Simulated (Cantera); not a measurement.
# Stirred combustor or abatement burner

A perfectly stirred reactor is fed with C2H4 : O2 : N2 = 1 : 3.33 : 12.5 (molar parts), equivalence ratio 0.90, at 5.00 bar; it is adiabatic with a 800 K inlet, and is followed from long to short residence time, starting on the burning branch (τ in s: 0.036, 0.014, 0.0058, 0.0023, 0.00092, 0.00037, 0.00015, 5.9e-05, 2.3e-05).

Model: GRI-Mech 3.0 (53 species, 325 reactions), integrated in Cantera. GRI-Mech 3.0 was tuned for natural gas; its chemistry of ethylene as a main component is partial and can be far from experiment.

```csv
τ (s),T (K),x C2H4,x O2,x H2O2,x N2O,x H2O
0.036,2586,2.94e-7,0.0231,3.15e-7,1.03e-6,0.110
0.014,2585,7.43e-7,0.0235,3.17e-7,1.05e-6,0.110
0.0058,2583,1.74e-6,0.0244,3.21e-7,1.07e-6,0.110
0.0023,2574,4.16e-6,0.0257,3.24e-7,1.08e-6,0.109
0.00092,2553,9.47e-6,0.0275,3.25e-7,1.04e-6,0.108
0.00037,2508,2.02e-5,0.0301,3.33e-7,9.64e-7,0.106
0.00015,2438,4.10e-5,0.0334,3.69e-7,8.67e-7,0.103
5.9e-5,2345,8.56e-5,0.0374,4.55e-7,7.65e-7,0.0991
2.3e-5,2236,0.000195,0.0426,5.98e-7,6.71e-7,0.0950
```
x: mole fraction; the columns are a selection and need not sum to one.
